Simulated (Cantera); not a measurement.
Source: NASA polynomial tables (part measured, part estimated), evaluated in Cantera. Values are per mole of reaction as written; species without (g) are pure solids or liquids, kept so even where they would boil at 1 bar.

3 OH(g) + O₃(g) + 3 B ⇌ 3 HBO₂(g), with ΔH° = -1941.8 kJ and ΔS° = -88.7 J/K at 300 K.

### Question
How far is the shortcut ΔG° ≈ ΔH°(300 K) − T·ΔS°(300 K) from the full temperature-dependent value at 548, 648, 748, 848, 948, 1048, 1148 K?

### Answer
| T (K) | shortcut (kJ) | full (kJ) | difference (kJ) | difference in log10 K |
|---|---|---|---|---|
| 548 | -1893.2 | -1890.2 | -3.0 | 0.29 |
| 648 | -1884.3 | -1878.8 | -5.5 | 0.44 |
| 748 | -1875.4 | -1867.0 | -8.4 | 0.59 |
| 848 | -1866.6 | -1854.8 | -11.8 | 0.73 |
| 948 | -1857.7 | -1842.2 | -15.5 | 0.85 |
| 1048 | -1848.8 | -1829.4 | -19.4 | 0.97 |
| 1148 | -1839.9 | -1816.4 | -23.5 | 1.07 |
The shortcut ignores the heat-capacity change of the reaction.
